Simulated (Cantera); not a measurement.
Standard-state values (1 bar) from the NASA 1993 polynomials, evaluated with Cantera. Values are per mole of reaction as written; species without (g) are pure solids or liquids, kept so even where they would boil at 1 bar.

2 NH3(g) + 3 CaF2 ⇌ 2 NF3(g) + 3 Ca(g) + 6 H(g)

```
T (K)  ΔH° (kJ)  ΔS° (J/K)  ΔG° (kJ)  log10 K  condensed phases
-----  --------  ---------  --------  -------  ----------------
300      5347.6     1083.4    5022.6  -874.49           CaF2(s)
1898          …          …         …        …           CaF2(l)
1998     5150.5      962.0    3228.4   -84.40           CaF2(l)
2098     5142.0      957.9    3132.4   -77.99           CaF2(l)
2198     5133.4      953.9    3036.8   -72.17           CaF2(l)
2298     5124.8      950.0    2941.6   -66.86           CaF2(l)
2398     5116.1      946.3    2846.8   -62.01           CaF2(l)
2498     5107.4      942.8    2752.3   -57.55           CaF2(l)
2598     5098.8      939.4    2658.2   -53.44           CaF2(l)
2698          …          …         …        …           CaF2(l)
2798     5081.7      933.1    2471.0   -46.13           CaF2(l)
2898     5073.4      930.1    2377.8   -42.86           CaF2(l)
```

Task: Some entries are withheld; supply them.

Result: 
- 1898, ΔH° (kJ): 5158.9
- 1898, ΔS° (J/K): 966.3
- 1898, ΔG° (kJ): 3324.8
- 1898, log10 K: -91.50
- 2698, ΔH° (kJ): 5090.2
- 2698, ΔS° (J/K): 936.2
- 2698, ΔG° (kJ): 2564.5
- 2698, log10 K: -49.65
